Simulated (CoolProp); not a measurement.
A single-stage vapour-compression cycle with diethyl ether: evaporating at 298.15 K (dew point), condensing at 368.15 K (bubble point), superheat 2 K, subcooling 5 K, compressor efficiency 0.85, no pressure losses. Each further row changes one setting.

Values from CoolProp's reference Helmholtz-energy equation of state, Thol 2014.

```
case                              cooling COP  pressure ratio  discharge temperature (K)  refrigerating effect (kJ/kg)  volumetric capacity (kJ/m³)
--------------------------------  -----------  --------------  -------------------------  ----------------------------  ---------------------------
as stated                                2.58            8.15                      368.1                           209                          461
evaporating temperature 303.15 K         2.91            6.75                      368.1                           217                          570
condensing temperature 363.15 K          2.89            7.23                      363.1                           222                          490
subcooling 10 K                          2.74            8.15                      368.1                           222                          490
superheat 12 K                           2.65            8.15                      369.1                           227                          481
compressor efficiency 0.75               2.27            8.15                      368.1                           209                          461
```

The compression ends wet for: as stated; evaporating temperature 303.15 K; condensing temperature 363.15 K; subcooling 10 K; compressor efficiency 0.75.
